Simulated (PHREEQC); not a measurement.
# Acid mine or pickling water (model solution)

A made-up water analysis in mg/L, 25 °C, pH 1.83, pe 9.9: Na 462; K 234; Ca 399; Mg 30.9; Cl 344; S(6) as SO4 3290; Ba 2.75; Mn(2) 42.1; O(0) (dissolved oxygen) 8.32.

Valence states are taken as typed.

All values are PHREEQC results (ion-association model, phreeqc.dat), not measurements.

Each row changes one thing in this solution. Precipitation was switched off in this run.

```csv
case,ionic strength (mol/kgw),SO4-2 (mol/kgw),HSO4- (mol/kgw),Ca+2 (mol/kgw),CaSO4 (mol/kgw),Mg+2 (mol/kgw),SI of Gypsum (CaSO4:2H2O),SI of Halite (NaCl)
as made,0.0826,0.0170,0.0122,0.00647,0.00314,0.000769,-0.17,-5.50
Mg from 30.9 to 61.8 mg/L,0.0838,0.0168,0.0120,0.00652,0.00309,0.00155,-0.17,-5.50
temperature from 25 to 15 °C at the same typed pH,0.0850,0.0185,0.0108,0.00647,0.00318,0.000821,-0.12,-5.49
```

Some of these states are supersaturated (in Barite, for instance).
